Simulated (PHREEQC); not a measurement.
PHREEQC input (ion-association model, phreeqc.dat):

```
SOLUTION 1
  temp 40
  units mol/kgw
  pH 7 charge
  P 0.014
  Na 0.014
  N(5) 0.0014
END
```

Output:

```
Initial solution 1.

-----------------------------Solution composition------------------------------

	Elements           Molality       Moles

	N(5)              1.400e-03   1.400e-03
	Na                1.400e-02   1.400e-02
	P                 1.400e-02   1.400e-02

----------------------------Description of solution----------------------------

                                       pH  =   3.349      Charge balance
                                       pe  =   4.000
    Specific Conductance (µS/cm,  40°C)  = 1739
                        Density (g/cm³)  =   0.99346
                               Volume (L)  =   1.00836
                        Activity of water  =   0.999
                 Ionic strength (mol/kgw)  =   1.450e-02
                       Mass of water (kg)  =   1.000e+00
                 Total alkalinity (eq/kg)  =  -1.400e-03
                       Temperature (°C)  =  40.00
                  Electrical balance (eq)  =   9.658e-13
 Percent error, 100*(Cat-|An|)/(Cat+|An|)  =   0.00
                               Iterations  =  10
                                  Total H  = 1.110418e+02
                                  Total O  = 5.556642e+01

----------------------------Distribution of species----------------------------

                                               Log       Log       Log    mole V
   Species          Molality    Activity  Molality  Activity     Gamma  cm³/mol

   H+              4.982e-04   4.476e-04    -3.303    -3.349    -0.046      0.00
   OH-             7.427e-11   6.538e-11   -10.129   -10.185    -0.055     -3.68
   H2O             5.551e+01   9.995e-01     1.744    -0.000     0.000     18.16
H(0)          2.453e-18
   H2              1.226e-18   1.231e-18   -17.911   -17.910     0.001     28.59
N(5)          1.400e-03
   NO3-            1.400e-03   1.230e-03    -2.854    -2.910    -0.056     30.73
Na            1.400e-02
   Na+             1.400e-02   1.239e-02    -1.854    -1.907    -0.053     -0.71
   NaHPO4-         4.752e-08   4.216e-08    -7.323    -7.375    -0.052     34.35
   NaOH            8.072e-23   8.099e-23   -22.093   -22.092     0.001     (0)
O(0)          0.000e+00
   O2              0.000e+00   0.000e+00   -51.953   -51.952     0.001     31.40
P             1.400e-02
   H2PO4-          1.309e-02   1.162e-02    -1.883    -1.935    -0.052     32.94
   H3PO4           9.047e-04   9.077e-04    -3.043    -3.042     0.001     48.08
   HPO4-2          2.834e-06   1.745e-06    -5.548    -5.758    -0.211      6.44
   NaHPO4-         4.752e-08   4.216e-08    -7.323    -7.375    -0.052     34.35
   PO4-3           7.225e-15   2.338e-15   -14.141   -14.631    -0.490    -23.93

------------------------------Saturation indices-------------------------------

  Phase               SI** log IAP   log K(313 K,   1 atm)

  H2(g)           -14.78    -17.91   -3.13  H2
  H2O(g)           -1.14     -0.00    1.14  H2O
  O2(g)           -48.97    -51.95   -2.98  O2

**For a gas, SI = log10(fugacity). Fugacity = pressure * phi / 1 atm.
  For ideal gases, phi = 1.
```

No solid was allowed to form. Constants without temperature data keep their 25 °C values here. Rows of some solids may be left out of the saturation table. The pe isn't typed and stays at its default of 4, so the indices of metals, sulfur and redox gases mean little. Solids whose constants lack an enthalpy keep their 25 °C log K in the table.
